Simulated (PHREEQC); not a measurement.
PHREEQC input (ion-association model, wateq4f.dat):

```
SOLUTION_MASTER_SPECIES
  An  An-  0  An  62.0  # stands for a non-complexing anion
SOLUTION_SPECIES
  An- = An-
    -log_k 0
    -gamma 3.0 0
PHASES
  Fix_H+
    H+ = H+
    -log_k 0
SOLUTION 1
  temp 25
  units mmol/kgw
  pH 7 charge
  F 0.0023
  Na 1.0023
  Cl 10.8
  Pb 5.4
  An 1
END
SELECTED_OUTPUT 1
  -reset false
  -pH true
  -pe true
  -ionic_strength true
  -water true
  -totals Cl F Na Pb
  -molalities Hfo_wOH Hfo_wOH2+ Hfo_wO- Hfo_sOH Hfo_sOH2+ Hfo_sO- Hfo_wF Hfo_wOHF- Hfo_sOPb+ Hfo_wOPb+
  -saturation_indices PbF2 Matlockite Litharge Cotunnite Laurionite Halite
USER_PUNCH 1
  -headings sigma psi
  10 PUNCH EDL("sigma", "Hfo"), EDL("psi", "Hfo")
PRINT
  -reset false
USE solution 1
SURFACE 1
  Hfo_wOH 0.011236 600 5
  Hfo_sOH 0.000280899
EQUILIBRIUM_PHASES 1
  Fix_H+ -3 HAn 10
    -force_equality true
  O2(g) -0.68 10
END
# ... the last block is repeated for the other 12 points of pH, with NaOH or the acid as the point needs
```

Selected output (columns that matter, 13 of 13 rows; pH added in front):

```
pH	mu	Cl	F	Na	Pb	m_Hfo_wOH	m_Hfo_wOH2+	si_PbF2	si_Matlockite	si_Litharge	si_Cotunnite	si_Halite	sigma	psi
3	0.021037	0.0108	1.2652e-08	0.0010023	0.0051629	0.0008622	0.010367	-11.839	-3.5896	-9.3408	-1.9905	-6.7115	0.3424	0.18989
3.5	0.019479	0.0108	8.7744e-09	0.0010023	0.0051027	0.002047	0.0091537	-11.74	-3.5379	-8.3397	-1.9856	-6.7077	0.30379	0.18572
4	0.017915	0.0108	9.196e-09	0.0010023	0.0049438	0.0037263	0.0072877	-11.516	-3.4268	-7.347	-1.9874	-6.703	0.24766	0.17739
4.5	0.01472	0.0108	1.1868e-08	0.0010023	0.004134	0.0053801	0.0047282	-11.276	-3.329	-6.4113	-2.0316	-6.6885	0.18824	0.16836
5	0.010921	0.0108	1.5432e-08	0.0022889	0.0024629	0.0061052	0.002057	-11.209	-3.3797	-5.6191	-2.2006	-6.3042	0.14722	0.16342
5.5	0.010379	0.010799	2.2727e-08	0.0055841	0.0010828	0.0055085	0.00071177	-11.211	-3.5462	-4.9765	-2.5318	-5.9028	0.13027	0.15846
6	0.010277	0.010799	3.968e-08	0.0076066	0.00037208	0.00442	0.0002459	-11.187	-3.7618	-4.4445	-2.9866	-5.7618	0.11101	0.15053
6.5	0.010499	0.010798	8.4419e-08	0.0088964	9.9757e-05	0.0034224	9.9694e-05	-11.113	-4.0149	-4.0282	-3.5663	-5.6922	0.087034	0.13758
7	0.010821	0.010798	1.9948e-07	0.0097765	2.3333e-05	0.0026477	4.6645e-05	-11.031	-4.3053	-3.6918	-4.2298	-5.6517	0.063616	0.12092
7.5	0.011115	0.010798	4.7037e-07	0.010416	5.5848e-06	0.0020532	2.3889e-05	-10.995	-4.6417	-3.3997	-4.9385	-5.6252	0.04417	0.102
8	0.011346	0.010798	9.7267e-07	0.010888	1.6166e-06	0.0016033	1.3088e-05	-11.103	-5.0654	-3.1381	-5.6777	-5.6067	0.029259	0.081526
8.5	0.01152	0.010798	1.5719e-06	0.011236	6.3161e-07	0.0012688	7.6204e-06	-11.452	-5.6227	-2.9031	-6.4433	-5.5937	0.018208	0.05983
9	0.011656	0.010798	1.9931e-06	0.0115	3.365e-07	0.0010187	4.6686e-06	-12.034	-6.3073	-2.6903	-7.231	-5.5841	0.0099927	0.037201
```

Complexes and solids missing from the database can't appear. The oxide is taken as insoluble; below pH 4 it would dissolve.
